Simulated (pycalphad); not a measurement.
## Effect of Cu content in Mg-Si-Cu

Computed with pycalphad from the COST 507 light-alloy database (1999), at 1 atm. The database dates from 1999; later assessments differ in places, in temperatures and in the compounds included. Amounts are mole fractions of atoms. Diffusion is slow at the low end, where real alloys seldom reach equilibrium.

| alloy | liquidus (K) | first solid | solidus (K) | phases at 370 K |
|---|---|---|---|---|
| Mg-1.533Si-1.243Cu (wt.%) | 909 | MG2SI | 752 | HCP_A3 0.95, MG2SI 0.04, CUMG2 0.01 |
| Mg-1.522Si-2.467Cu (wt.%) | ? | HCP_A3 | 752 | ? |
| Mg-1.51Si-3.672Cu (wt.%) | 901 | HCP_A3 | 752 | HCP_A3 0.92, CUMG2 0.04, MG2SI 0.04 |
| Mg-1.499Si-4.859Cu (wt.%) | 898 | HCP_A3 | 752 | HCP_A3 0.90, CUMG2 0.06, MG2SI 0.04 |

Task: What belongs in the gaps?

Result: 
- Mg-1.522Si-2.467Cu (wt.%), liquidus (K): 905
- Mg-1.522Si-2.467Cu (wt.%), phases at 370 K: HCP_A3 0.93, MG2SI 0.04, CUMG2 0.03

Database names, with the compositions (at.%) that they take in these runs: MG2SI: Mg 67 Si 33; CUMG2: Mg 67 Cu 33. HCP_A3 is hcp.
